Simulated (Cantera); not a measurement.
**Adiabatic ignition**

An adiabatic, constant-volume homogeneous reactor starts with C₂H₄ : O₂ : N₂ = 1 : 6.67 : 25.1 (molar parts), at 1450 K and 7500 Torr.

Model: GRI-Mech 3.0 (53 species, 325 reactions), integrated in Cantera. GRI-Mech 3.0 was tuned for natural gas; its chemistry of ethylene as a main component is partial and can be far from experiment.

```json
[
 {"t (s)": "3.00e-6", "T (K)": "1450", "P (bar)": "10.00", "x C₂H₄": "0.0305", "x O₂": "0.204", "x CH₂CO": "1.38e-7", "x CH₄": "3.57e-9", "x NO": "<1e-12", "x NO₂": "<1e-12", "x N₂O": "1.17e-12"},
 {"t (s)": "6.83e-6", "T (K)": "1450", "P (bar)": "10.0", "x C₂H₄": "0.0304", "x O₂": "0.203", "x CH₂CO": "3.06e-5", "x CH₄": "9.45e-7", "x NO": "<1e-12", "x NO₂": "<1e-12", "x N₂O": "1.70e-10"},
 {"t (s)": "1.55e-5", "T (K)": "2602", "P (bar)": "18.1", "x C₂H₄": "<1e-12", "x O₂": "0.112", "x CH₂CO": "<1e-12", "x CH₄": "<1e-12", "x NO": "0.000135", "x NO₂": "4.97e-7", "x N₂O": "5.37e-6"},
 {"t (s)": "3.54e-5", "T (K)": "2683", "P (bar)": "18.6", "x C₂H₄": "<1e-12", "x O₂": "0.110", "x CH₂CO": "<1e-12", "x CH₄": "<1e-12", "x NO": "0.000732", "x NO₂": "1.70e-6", "x N₂O": "4.62e-6"},
 {"t (s)": "8.05e-5", "T (K)": "2680", "P (bar)": "18.6", "x C₂H₄": "<1e-12", "x O₂": "0.109", "x CH₂CO": "<1e-12", "x CH₄": "<1e-12", "x NO": "0.00199", "x NO₂": "4.60e-6", "x N₂O": "4.60e-6"},
 {"t (s)": "0.000183", "T (K)": "2674", "P (bar)": "18.5", "x C₂H₄": "<1e-12", "x O₂": "0.108", "x CH₂CO": "<1e-12", "x CH₄": "<1e-12", "x NO": "0.00455", "x NO₂": "1.05e-5", "x N₂O": "4.57e-6"},
 {"t (s)": "0.000417", "T (K)": "2664", "P (bar)": "18.5", "x C₂H₄": "<1e-12", "x O₂": "0.106", "x CH₂CO": "<1e-12", "x CH₄": "<1e-12", "x NO": "0.00906", "x NO₂": "2.09e-5", "x N₂O": "4.54e-6"},
 {"t (s)": "0.000949", "T (K)": "2652", "P (bar)": "18.4", "x C₂H₄": "<1e-12", "x O₂": "0.103", "x CH₂CO": "<1e-12", "x CH₄": "<1e-12", "x NO": "0.0148", "x NO₂": "3.41e-5", "x N₂O": "4.55e-6"},
 {"t (s)": "0.00216", "T (K)": "2643", "P (bar)": "18.3", "x C₂H₄": "<1e-12", "x O₂": "0.101", "x CH₂CO": "<1e-12", "x CH₄": "<1e-12", "x NO": "0.0188", "x NO₂": "4.32e-5", "x N₂O": "4.58e-6"},
 {"t (s)": "0.00491", "T (K)": "2641", "P (bar)": "18.3", "x C₂H₄": "<1e-12", "x O₂": "0.101", "x CH₂CO": "<1e-12", "x CH₄": "<1e-12", "x NO": "0.0197", "x NO₂": "4.51e-5", "x N₂O": "4.59e-6"},
 {"t (s)": "0.0112", "T (K)": "2641", "P (bar)": "18.3", "x C₂H₄": "<1e-12", "x O₂": "0.101", "x CH₂CO": "<1e-12", "x CH₄": "<1e-12", "x NO": "0.0197", "x NO₂": "4.51e-5", "x N₂O": "4.59e-6"},
 {"t (s)": "0.0255", "T (K)": "2641", "P (bar)": "18.3", "x C₂H₄": "<1e-12", "x O₂": "0.101", "x CH₂CO": "<1e-12", "x CH₄": "<1e-12", "x NO": "0.0197", "x NO₂": "4.51e-5", "x N₂O": "4.59e-6"},
 {"t (s)": "0.0579", "T (K)": "2641", "P (bar)": "18.3", "x C₂H₄": "<1e-12", "x O₂": "0.101", "x CH₂CO": "<1e-12", "x CH₄": "<1e-12", "x NO": "0.0197", "x NO₂": "4.51e-5", "x N₂O": "4.59e-6"},
 {"t (s)": "0.132", "T (K)": "2641", "P (bar)": "18.3", "x C₂H₄": "<1e-12", "x O₂": "0.101", "x CH₂CO": "<1e-12", "x CH₄": "<1e-12", "x NO": "0.0197", "x NO₂": "4.51e-5", "x N₂O": "4.59e-6"},
 {"t (s)": "0.300", "T (K)": "2641", "P (bar)": "18.3", "x C₂H₄": "<1e-12", "x O₂": "0.101", "x CH₂CO": "<1e-12", "x CH₄": "<1e-12", "x NO": "0.0197", "x NO₂": "4.51e-5", "x N₂O": "4.59e-6"}
]
```
x: mole fraction; the columns are a selection and need not sum to one.

```
Quantity                                                          Result
---------------------------------  -------------------------------------
time of steepest temperature rise                                10.8 µs
temperature at 0.300 s                                            2641 K
equilibrium temperature                                           2641 K
x(C₂H₄) at 0.300 s                 <1e-12 (gas-phase equilibrium <1e-12)
x(O₂) at 0.300 s                     0.101 (gas-phase equilibrium 0.101)
x(CH₂CO) at 0.300 s                <1e-12 (gas-phase equilibrium <1e-12)
```
